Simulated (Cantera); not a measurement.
A Cantera script and its output.

```python
import numpy as np
import cantera as ct

gas = ct.Solution("gri30.yaml")
gas.TPX = 1575, 55000, {'CH2O': 0.0078, 'O2': 0.013, 'N2': 1}
inlet = ct.Reservoir(gas, clone=True)

reactor = ct.IdealGasConstPressureReactor(gas, energy="off", clone=False)
exhaust = ct.Reservoir(gas, clone=True)
tau = [1.5, 0.69, 0.32, 0.15, 0.067, 0.031, 0.014, 0.0066, 0.003][0]
for a, b in ((inlet, reactor), (reactor, exhaust)):
    ct.MassFlowController(a, b, mdot=lambda t: reactor.mass / tau)
net = ct.ReactorNet([reactor])
show = ['CH2O', 'O2', 'NO2', 'NO', 'H2O2']

rows = []
print(f"{'tau/s':>10s}{'T/K':>9s}" + "".join(f"{s:>11s}" for s in show))
for tau in [1.5, 0.69, 0.32, 0.15, 0.067, 0.031, 0.014, 0.0066, 0.003]:
    net.initial_time = 0.0
    net.advance(30 * tau)
    before = gas.X
    net.advance(40 * tau)
    drift = np.max(np.abs(gas.X - before) / (gas.X + 1e-9))
    rows.append([gas.T, *gas[show].X, drift])
    print(f"{tau:10.3e}{gas.T:9.1f}" + "".join(f"{x:11.3e}" for x in gas[show].X))
```

Result:

```
     tau/s      T/K       CH2O         O2        NO2         NO       H2O2
 1.500e+00   1575.0  3.089e-07  5.114e-03  4.211e-09  8.268e-06  4.189e-09
 6.900e-01   1575.0  4.798e-07  5.142e-03  2.898e-09  7.094e-06  6.166e-09
 3.200e-01   1575.0  7.230e-07  5.188e-03  1.952e-09  6.062e-06  8.852e-09
 1.500e-01   1575.0  1.059e-06  5.260e-03  1.355e-09  5.343e-06  1.231e-08
 6.700e-02   1575.0  1.564e-06  5.379e-03  9.813e-10  4.921e-06  1.686e-08
 3.100e-02   1575.0  2.279e-06  5.542e-03  7.657e-10  4.691e-06  2.179e-08
 1.400e-02   1575.0  3.467e-06  5.770e-03  6.013e-10  4.339e-06  2.694e-08
 6.600e-03   1575.0  5.468e-06  6.047e-03  4.539e-10  3.646e-06  3.128e-08
 3.000e-03   1575.0  9.686e-06  6.418e-03  2.975e-10  2.529e-06  3.482e-08
```

Computed with Cantera and GRI-Mech 3.0 (53 species, 325 reactions).
